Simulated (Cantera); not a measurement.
Input (Python, Cantera) and output of one run.

```python
import numpy as np
import cantera as ct

gas_names = """
    C CF CF2 CF3 CF4 CH CHF3 CH2 CH2F2 CH3 CH3F CH4 C2 C2F2 C2F4 C2H C2HF C2H2,acetylene C2H2,vinylidene
    C2H3,vinyl C2H4 C2H5 C2H6 C3 C3H3,propargyl C3H4,allene C3H4,propyne C3H4,cyclo- C3H5,allyl
    C3H6,propylene C3H6,cyclo- C3H7,n-propyl C3H7,i-propyl C3H8 C4 C4H2 C4H4,1,3-cyclo- C4H6,butadiene
    C4H6,2-butyne C4H6,cyclo- C4H8,1-butene C4H8,cis2-buten C4H8,tr2-butene C4H8,isobutene C4H8,cyclo-
    C4H9,n-butyl C4H9,i-butyl C4H9,s-butyl C4H9,t-butyl C4H10,isobutane C4H10,n-butane C5 C5H6,1,3cyclo-
    C5H8,cyclo- C5H10,1-pentene C5H10,cyclo- C5H11,pentyl C5H11,t-pentyl C5H12,n-pentane C5H12,i-pentane
    CH3C(CH3)2CH3 C6H2 C6H5,phenyl C6H6 C6H10,cyclo- C6H12,1-hexene C6H12,cyclo- C6H13,n-hexyl
    C7H7,benzyl C7H8 C7H14,1-heptene C7H15,n-heptyl C7H16,n-heptane C8H8,styrene C8H10,ethylbenz
    C8H16,1-octene C8H17,n-octyl C8H18,isooctane C8H18,n-octane C9H19,n-nonyl C10H8,naphthale
    C10H21,n-decyl C12H9,o-bipheny C12H10,bipheny F F2 H HF H2 H2F2 H3F3 H4F4 H5F5 H6F6 H7F7
""".split()
cond_names = """
    C(gr) C6H6(L) C7H8(L) C8H18(L),n-octa
""".split()


def load(file, names, dense=False):
    # The tables refer to 1 bar. Condensed volumes are neglected.
    table = {s.name: s for s in ct.Species.list_from_file(file)}
    out = []
    for n in names:
        d = dict(table[n].input_data)
        d["thermo"] = dict(d["thermo"], **{"reference-pressure": 1e5})
        if dense:
            d["equation-of-state"] = {"model": "constant-volume", "density": "1e6 g/cm^3"}
        out.append(ct.Species.from_dict(d))
    return out


gas = ct.Solution(thermo="ideal-gas", species=load("nasa_gas.yaml", gas_names))
cond = {s.name: ct.Solution(thermo="fixed-stoichiometry", species=[s], name=s.name)
        for s in load("nasa_condensed.yaml", cond_names, dense=True)}
atoms = {
    'CH2F2': {'C': 1, 'H': 2, 'F': 2},
    'F2': {'F': 2},
    'H2': {'H': 2},
}
top_T = {'C(gr)': 4500}  # K; cautious upper limits of use, not melting points


def equilibrate(T, P, feed):
    n = {}
    for name, mol in feed.items():
        for a, k in atoms[name].items():
            n[a] = n.get(a, 0.0) + k * mol
    gas.TPX = T, P, n
    mass = sum(n.values()) * gas.mean_molecular_weight
    gas.equilibrate("TP")
    valid = [c for c in cond.values() if c.min_temp <= T <= top_T.get(c.name, c.max_temp)]
    mix = ct.Mixture([(gas, mass / gas.mean_molecular_weight)] + [(c, 0.0) for c in valid])
    mix.T, mix.P = T, P
    mix.equilibrate("TP", solver="vcs", rtol=1e-11, max_steps=5000)
    return mix


results = []
T = 2325  # K
P = 33  # Pa
for m in [0.11, 0.15, 0.21, 0.28, 0.39, 0.53, 0.73, 1, 1.4, 1.9, 2.6, 3.6, 4.9]:
    feed = {'CH2F2': 1, 'F2': 0.43, 'H2': m}  # mol
    mix = equilibrate(T, P, feed)
    results.append((T, P, feed, dict(zip(mix.species_names, mix.species_moles))))

top = {s: max(r[3][s] / sum(r[3][g] for g in gas_names) for r in results) for s in gas_names}
cols = sorted((s for s in top if top[s] > 0.001), key=lambda s: -top[s])[:9]
seen = [c for c in cond_names if any(r[3].get(c, 0) > 1e-12 for r in results)]
print("log10 of partial pressures in bar; condensed amounts in mol")
print(f"{'n(H2)':>10s}" + "".join(f"{s[:9]:>10s}" for s in cols + seen))
for T, P, feed, n in results:
    ng = sum(n[g] for g in gas_names)
    print(f"{feed['H2']:10.4g}" + "".join(f"{np.log10(max(n[s] / ng * P / 1e5, 1e-99)):10.3f}" for s in cols)
          + "".join(f"{n.get(c, 0):10.4g}" for c in seen))
```

It prints:

```
log10 of partial pressures in bar; condensed amounts in mol
     n(H2)        HF         H        H2         F       CF2        CF C2H2,acet     C(gr)
      0.11    -3.591    -6.242    -8.566    -4.159    -5.691    -5.897   -10.877    0.9706
      0.15    -3.576    -6.172    -8.428    -4.213    -5.801    -5.952   -10.739    0.9758
      0.21    -3.555    -6.053    -8.189    -4.312    -5.997    -6.051   -10.500    0.9827
      0.28    -3.533    -5.877    -7.838    -4.465    -6.304    -6.204   -10.148    0.9894
      0.39    -3.505    -5.421    -6.925    -4.893    -7.160    -6.632    -9.236    0.9965
      0.53    -3.514    -4.733    -5.548    -5.591    -8.556    -7.330    -7.859    0.9983
      0.73    -3.553    -4.429    -4.942    -5.933    -9.240    -7.672    -7.252    0.9975
         1    -3.599    -4.271    -4.624    -6.138    -9.650    -7.877    -6.935    0.9958
       1.4    -3.658    -4.158    -4.398    -6.310    -9.994    -8.049    -6.709    0.9931
       1.9    -3.721    -4.083    -4.248    -6.448   -10.270    -8.187    -6.559    0.9895
       2.6    -3.795    -4.023    -4.130    -6.581   -10.537    -8.320    -6.440    0.9844
       3.6    -3.882    -3.976    -4.034    -6.716   -10.806    -8.455    -6.345     0.977
       4.9    -3.974    -3.941    -3.965    -6.843   -11.059    -8.581    -6.275    0.9672
```

Cantera equilibrium calculation (NASA polynomials, part measured and part estimated; ideal gas, pure solids and liquids).
